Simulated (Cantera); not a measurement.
Ignition delay

Mixture: C2H4 : O2 : N2 = 1 : 2 : 7.52 (molar parts), at 100000 Pa, adiabatic and at constant volume. Ignition delay is the time to a rise of 400 K.

Model: GRI-Mech 3.0 (53 species, 325 reactions), integrated in Cantera. GRI-Mech 3.0 was tuned for natural gas; its chemistry of ethylene as a main component is partial and can be far from experiment.

```tsv
T0 (K)	delay (ms)
1200	0.509
1275	0.132
1350	0.0640
1425	0.0394
1500	0.0272
1575	0.0200
1650	0.0155
1725	0.0123
```

- apparent activation energy between 1575 and 1725 K: 73 kJ/mol
